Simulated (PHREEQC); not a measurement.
PHREEQC input (ion-association model, wateq4f.dat):

```
SOLUTION 1
  temp 94
  units mmol/kgw
  pH 7 charge
  F 15.2
  K 7.9
  Cl 0.057
END
```

Output:

```
Initial solution 1.

-----------------------------Solution composition------------------------------

	Elements           Molality       Moles

	Cl                5.700e-05   5.700e-05
	F                 1.520e-02   1.520e-02
	K                 7.900e-03   7.900e-03

----------------------------Description of solution----------------------------

                                       pH  =   3.780      Charge balance
                                       pe  =   4.000
                        Activity of water  =   1.000
                 Ionic strength (mol/kgw)  =   8.082e-03
                       Mass of water (kg)  =   1.000e+00
                 Total alkalinity (eq/kg)  =  -7.357e-03
                       Temperature (°C)  =  94.00
                  Electrical balance (eq)  =  -8.306e-14
 Percent error, 100*(Cat-|An|)/(Cat+|An|)  =  -0.00
                               Iterations  =   8
                                  Total H  = 1.110198e+02
                                  Total O  = 5.550622e+01

----------------------------Distribution of species----------------------------

                                               Log       Log       Log    mole V
   Species          Molality    Activity  Molality  Activity     Gamma  cm³/mol

   H+              1.825e-04   1.658e-04    -3.739    -3.780    -0.042      0.00
   OH-             2.923e-09   2.617e-09    -8.534    -8.582    -0.048     (0)
   H2O             5.551e+01   9.996e-01     1.744    -0.000     0.000     18.72
Cl            5.700e-05
   Cl-             5.700e-05   5.105e-05    -4.244    -4.292    -0.048     (0)
F             1.520e-02
   F-              7.805e-03   6.989e-03    -2.108    -2.156    -0.048     (0)
   HF              6.938e-03   6.951e-03    -2.159    -2.158     0.001     (0)
   HF2-            2.204e-04   1.973e-04    -3.657    -3.705    -0.048     (0)
   H2F2            7.855e-06   7.869e-06    -5.105    -5.104     0.001     (0)
H(0)          2.224e-19
   H2              1.112e-19   1.114e-19   -18.954   -18.953     0.001     (0)
K             7.900e-03
   K+              7.900e-03   7.076e-03    -2.102    -2.150    -0.048     (0)
O(0)          8.114e-37
   O2              4.057e-37   4.065e-37   -36.392   -36.391     0.001     (0)

------------------------------Saturation indices-------------------------------

  Phase               SI** log IAP   log K(367 K,   1 atm)

  H2(g)           -15.56    -18.95   -3.39  H2
  H2O(g)           -0.06     -0.00    0.06  H2O
  O2(g)           -33.28    -36.39   -3.11  O2

**For a gas, SI = log10(fugacity). Fugacity = pressure * phi / 1 atm.
  For ideal gases, phi = 1.
```

Precipitation was switched off in this run. Constants without temperature data keep their 25 °C values here. Rows of some solids may be left out of the saturation table. The pe isn't typed and stays at its default of 4, so the indices of metals, sulfur and redox gases mean little. Solids whose constants lack an enthalpy keep their 25 °C log K in the table.
